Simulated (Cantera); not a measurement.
Source: NASA polynomial tables (part measured, part estimated), evaluated in Cantera. Values are per mole of reaction as written; species without (g) are pure solids or liquids, kept so even where they would boil at 1 bar.

NF3(g) + 3 H(g) + B → NH3(g) + BF3(g), with ΔH° = -1704.0 kJ and ΔS° = -163.9 J/K at 300 K.

Problem. How far is the shortcut ΔG° ≈ ΔH°(300 K) − T·ΔS°(300 K) from the full temperature-dependent value at 1150, 1250, 1350, 1450, 1550, 1650, 1750, 1850 K?

Solution. 
| T (K) | shortcut (kJ) | full (kJ) | difference (kJ) | difference in log10 K |
|---|---|---|---|---|
| 1150 | -1515.5 | -1485.9 | -29.6 | 1.34 |
| 1250 | -1499.1 | -1463.8 | -35.2 | 1.47 |
| 1350 | -1482.7 | -1441.5 | -41.2 | 1.59 |
| 1450 | -1466.3 | -1419.0 | -47.3 | 1.70 |
| 1550 | -1449.9 | -1396.2 | -53.7 | 1.81 |
| 1650 | -1433.5 | -1373.3 | -60.2 | 1.91 |
| 1750 | -1417.1 | -1350.2 | -66.9 | 2.00 |
| 1850 | -1400.7 | -1327.0 | -73.7 | 2.08 |
The shortcut ignores the heat-capacity change of the reaction.
